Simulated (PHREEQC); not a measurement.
**Alkaline etch or developer: an equilibrium model**

Dissolve 1.12 mmol/kgw TMAH and 2.4 mmol/kgw Na2SiO3 at 25 °C. Closed to the air; pH follows from the charge balance.

Model: ion-association model, phreeqc.dat, run in PHREEQC.

Problem. Give the saturation index SI = log(IAP/K) of Chalcedony (SiO2), Quartz (SiO2), before anything precipitates. Which could form?

Solution. Chalcedony -0.80; Quartz -0.37. All of them are undersaturated. (pH 11.50.)

(CH3)4N+ isn't in the database: it is added as a free cation with an ion size of 4 Å.

A positive SI says that a solid can form, not how fast.
